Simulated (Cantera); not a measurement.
Adiabatic ignition

An adiabatic, constant-pressure homogeneous reactor starts with C2H4 : O2 : N2 = 1 : 7.89 : 29.7 (molar parts), equivalence ratio 0.38, at 1450 K and 3980 Torr.

Detailed kinetics in Cantera: GRI-Mech 3.0 (53 species, 325 reactions). GRI-Mech 3.0 was tuned for natural gas; its chemistry of ethylene as a main component is partial and can be far from experiment.

| t (s) | T (K) | x C2H4 | x O2 | x H | x C2H | x OH |
|---|---|---|---|---|---|---|
| 2.00e-6 | 1450 | 0.0259 | 0.204 | 1.99e-9 | <1e-12 | 2.11e-9 |
| 6.32e-6 | 1450 | 0.0259 | 0.204 | 2.23e-7 | <1e-12 | 2.45e-7 |
| 2.00e-5 | 1994 | <1e-12 | 0.135 | 0.00224 | 2.62e-12 | 0.00694 |
| 6.32e-5 | 2293 | <1e-12 | 0.125 | 0.000243 | <1e-12 | 0.00505 |
| 0.000200 | 2327 | <1e-12 | 0.126 | 6.09e-5 | <1e-12 | 0.00335 |
| 0.000632 | 2327 | <1e-12 | 0.126 | 5.92e-5 | <1e-12 | 0.00332 |
| 0.00200 | 2326 | <1e-12 | 0.125 | 5.88e-5 | <1e-12 | 0.00330 |
| 0.00632 | 2323 | <1e-12 | 0.125 | 5.75e-5 | <1e-12 | 0.00326 |
| 0.0200 | 2315 | <1e-12 | 0.123 | 5.44e-5 | <1e-12 | 0.00317 |
| 0.0632 | 2306 | <1e-12 | 0.121 | 5.06e-5 | <1e-12 | 0.00304 |
| 0.200 | 2303 | <1e-12 | 0.120 | 4.96e-5 | <1e-12 | 0.00301 |
x: mole fraction; the columns are a selection and need not sum to one.

```json
{
 "time_of_steepest_temperature_rise": "16.2 µs",
 "temperature at 0.200 s": "2303 K",
 "equilibrium_temperature": "2303 K",
 "x(C2H4) at 0.200 s": "<1e-12 (gas-phase equilibrium <1e-12)",
 "x(O2) at 0.200 s": "0.120 (gas-phase equilibrium 0.120)",
 "x(H) at 0.200 s": "4.96e-5 (gas-phase equilibrium 4.96e-5)"
}
```
